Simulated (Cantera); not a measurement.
Standard-state values (1 bar) from the NASA 1993 polynomials, evaluated with Cantera. Values are per mole of reaction as written; species without (g) are pure solids or liquids, kept so even where they would boil at 1 bar.

Mg + Cl2(g) ⇌ MgCl2(g)

```json
[
 {"T (K)": "400", "ΔH° (kJ)": "-392.7", "ΔS° (J/K)": "20.8", "ΔG° (kJ)": "-401.0", "log10 K": "52.36", "condensed phases": "Mg(s)"},
 {"T (K)": "500", "ΔH° (kJ)": "___", "ΔS° (J/K)": "___", "ΔG° (kJ)": "___", "log10 K": "___", "condensed phases": "Mg(s)"},
 {"T (K)": "600", "ΔH° (kJ)": "-393.3", "ΔS° (J/K)": "19.5", "ΔG° (kJ)": "-405.0", "log10 K": "35.26", "condensed phases": "Mg(s)"},
 {"T (K)": "700", "ΔH° (kJ)": "-393.8", "ΔS° (J/K)": "18.8", "ΔG° (kJ)": "-407.0", "log10 K": "30.37", "condensed phases": "Mg(s)"},
 {"T (K)": "800", "ΔH° (kJ)": "___", "ΔS° (J/K)": "___", "ΔG° (kJ)": "___", "log10 K": "___", "condensed phases": "Mg(s)"},
 {"T (K)": "900", "ΔH° (kJ)": "-395.0", "ΔS° (J/K)": "17.3", "ΔG° (kJ)": "-410.6", "log10 K": "23.83", "condensed phases": "Mg(s)"},
 {"T (K)": "1000", "ΔH° (kJ)": "___", "ΔS° (J/K)": "___", "ΔG° (kJ)": "___", "log10 K": "___", "condensed phases": "Mg(l)"},
 {"T (K)": "1100", "ΔH° (kJ)": "-405.4", "ΔS° (J/K)": "6.2", "ΔG° (kJ)": "-412.2", "log10 K": "19.57", "condensed phases": "Mg(l)"},
 {"T (K)": "1200", "ΔH° (kJ)": "___", "ΔS° (J/K)": "___", "ΔG° (kJ)": "___", "log10 K": "___", "condensed phases": "Mg(l)"},
 {"T (K)": "1300", "ΔH° (kJ)": "-407.3", "ΔS° (J/K)": "4.6", "ΔG° (kJ)": "-413.3", "log10 K": "16.61", "condensed phases": "Mg(l)"}
]
```

Q: Fill in the missing entries.

A: 
- 500, ΔH° (kJ): -393.0
- 500, ΔS° (J/K): 20.2
- 500, ΔG° (kJ): -403.1
- 500, log10 K: 42.11
- 800, ΔH° (kJ): -394.3
- 800, ΔS° (J/K): 18.1
- 800, ΔG° (kJ): -408.8
- 800, log10 K: 26.69
- 1000, ΔH° (kJ): -404.4
- 1000, ΔS° (J/K): 7.2
- 1000, ΔG° (kJ): -411.5
- 1000, log10 K: 21.50
- 1200, ΔH° (kJ): -406.4
- 1200, ΔS° (J/K): 5.4
- 1200, ΔG° (kJ): -412.8
- 1200, log10 K: 17.97
